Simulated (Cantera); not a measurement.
Input (Python, Cantera) and output of one run.

```python
import numpy as np
import cantera as ct

gas_names = """
    F FO FO2 F2 F2O FS2F,fluorodisu H HF HNO HNO2 HNO3 HOF HO2 HSO3F H2 H2F2 H2O H2O2 H2S H2SO4 H3F3
    H4F4 H5F5 H6F6 H7F7 N NF NF2 NF3 NH NH2 NH3 NH2OH NO NO2 NO3 N2 N2H2 N2H4 N2O O OH O2 O3 S SF SF2
    SF3 SF4 SF5 SF6 SH SN SO SOF2 SO2 SO2F2 SO3 S2 S2F2,thiothiony S2O S8
""".split()
cond_names = """
    H2O(s) H2O(L) H2SO4(L) S(cr1) S(cr2) S(L)
""".split()


def load(file, names, dense=False):
    # The tables refer to 1 bar. Condensed volumes are neglected.
    table = {s.name: s for s in ct.Species.list_from_file(file)}
    out = []
    for n in names:
        d = dict(table[n].input_data)
        d["thermo"] = dict(d["thermo"], **{"reference-pressure": 1e5})
        if dense:
            d["equation-of-state"] = {"model": "constant-volume", "density": "1e6 g/cm^3"}
        out.append(ct.Species.from_dict(d))
    return out


gas = ct.Solution(thermo="ideal-gas", species=load("nasa_gas.yaml", gas_names))
cond = {s.name: ct.Solution(thermo="fixed-stoichiometry", species=[s], name=s.name)
        for s in load("nasa_condensed.yaml", cond_names, dense=True)}
atoms = {
    'SF6': {'S': 1, 'F': 6},
    'H2O': {'H': 2, 'O': 1},
    'N2': {'N': 2},
}
top_T = {}  # K; cautious upper limits of use, not melting points


def equilibrate(T, P, feed):
    n = {}
    for name, mol in feed.items():
        for a, k in atoms[name].items():
            n[a] = n.get(a, 0.0) + k * mol
    gas.TPX = T, P, n
    mass = sum(n.values()) * gas.mean_molecular_weight
    gas.equilibrate("TP")
    valid = [c for c in cond.values() if c.min_temp <= T <= top_T.get(c.name, c.max_temp)]
    mix = ct.Mixture([(gas, mass / gas.mean_molecular_weight)] + [(c, 0.0) for c in valid])
    mix.T, mix.P = T, P
    mix.equilibrate("TP", solver="vcs", rtol=1e-11, max_steps=5000)
    return mix


results = []
feed = {'SF6': 1, 'H2O': 0.59, 'N2': 1}  # mol
P = 310  # Pa
for T in [1875, 1975, 2075, 2175, 2275, 2375, 2475, 2575, 2675, 2775]:
    mix = equilibrate(T, P, feed)
    results.append((T, P, feed, dict(zip(mix.species_names, mix.species_moles))))
    x = sorted(zip(gas.X, gas.species_names), reverse=True)
    print(f"T = {T:g} K  P = {P:g} Pa  gas = {mix.phase_moles(0):.4g} mol")
    print("   x: " + "  ".join(f"{s} {v:.3e}" for v, s in x if v > 0.0001))
    print("   condensed (mol): " + ("  ".join(f"{mix.phase(i).name} {mix.phase_moles(i):.4g}"
          for i in range(1, mix.n_phases) if mix.phase_moles(i) > 1e-12) or "none"))
```

It prints:

```
T = 1875 K  P = 310 Pa  gas = 6.616 mol
   x: F 5.206e-01  HF 1.784e-01  N2 1.511e-01  SF2 8.546e-02  SO2 3.543e-02  SOF2 1.095e-02  SO 7.268e-03  SF 6.631e-03  SF3 2.080e-03  S2F2,thiothiony 7.330e-04  S 5.506e-04  S2 5.323e-04  SF4 2.034e-04
   condensed (mol): none
T = 1975 K  P = 310 Pa  gas = 6.98 mol
   x: F 5.513e-01  HF 1.690e-01  N2 1.432e-01  SF2 5.705e-02  SO2 3.140e-02  SO 1.848e-02  SF 1.506e-02  S2 5.885e-03  S 3.713e-03  SOF2 3.106e-03  S2F2,thiothiony 9.658e-04  SF3 5.887e-04
   condensed (mol): none
T = 2075 K  P = 310 Pa  gas = 7.424 mol
   x: F 5.867e-01  HF 1.589e-01  N2 1.347e-01  SO 2.933e-02  SO2 2.460e-02  SF2 2.154e-02  SF 1.702e-02  S2 1.469e-02  S 1.112e-02  SOF2 6.937e-04  S2F2,thiothiony 3.602e-04  SF3 1.035e-04
   condensed (mol): none
T = 2175 K  P = 310 Pa  gas = 7.681 mol
   x: F 6.024e-01  HF 1.536e-01  N2 1.302e-01  SO 3.717e-02  S 2.111e-02  SO2 1.952e-02  S2 1.658e-02  SF 1.293e-02  SF2 5.866e-03  O 2.491e-04  SOF2 1.396e-04
   condensed (mol): none
T = 2275 K  P = 310 Pa  gas = 7.811 mol
   x: F 6.056e-01  HF 1.511e-01  N2 1.280e-01  SO 4.272e-02  S 3.236e-02  SO2 1.589e-02  S2 1.349e-02  SF 8.430e-03  SF2 1.472e-03  O 6.828e-04  NO 1.161e-04
   condensed (mol): none
T = 2375 K  P = 310 Pa  gas = 7.897 mol
   x: F 6.045e-01  HF 1.494e-01  N2 1.265e-01  SO 4.612e-02  S 4.343e-02  SO2 1.309e-02  S2 9.198e-03  SF 5.130e-03  O 1.802e-03  SF2 3.709e-04  NO 2.112e-04  O2 1.752e-04
   condensed (mol): none
T = 2475 K  P = 310 Pa  gas = 7.97 mol
   x: F 6.016e-01  HF 1.480e-01  N2 1.253e-01  S 5.322e-02  SO 4.713e-02  SO2 1.063e-02  S2 5.654e-03  O 4.478e-03  SF 3.027e-03  O2 3.797e-04  NO 3.729e-04
   condensed (mol): none
T = 2575 K  P = 310 Pa  gas = 8.049 mol
   x: F 5.973e-01  HF 1.464e-01  N2 1.239e-01  S 6.237e-02  SO 4.521e-02  O 1.004e-02  SO2 7.985e-03  S2 3.405e-03  SF 1.801e-03  O2 7.262e-04  NO 6.094e-04  H 2.395e-04
   condensed (mol): none
T = 2675 K  P = 310 Pa  gas = 8.149 mol
   x: F 5.911e-01  HF 1.441e-01  N2 1.223e-01  S 7.242e-02  SO 3.975e-02  O 1.933e-02  SO2 5.105e-03  S2 2.140e-03  SF 1.112e-03  O2 1.100e-03  NO 8.735e-04  H 6.713e-04
   condensed (mol): none
T = 2775 K  P = 310 Pa  gas = 8.271 mol
   x: F 5.839e-01  HF 1.409e-01  N2 1.204e-01  S 8.355e-02  O 3.127e-02  SO 3.119e-02  SO2 2.624e-03  H 1.738e-03  S2 1.403e-03  O2 1.253e-03  NO 1.072e-03  SF 7.118e-04
   condensed (mol): none
```

Cantera equilibrium calculation (NASA polynomials, part measured and part estimated; ideal gas, pure solids and liquids). The tables' values for SOF2, SF3, S2F2 (SSF2), FS2F (FSSF) are old estimates; treat these amounts as uncertain.
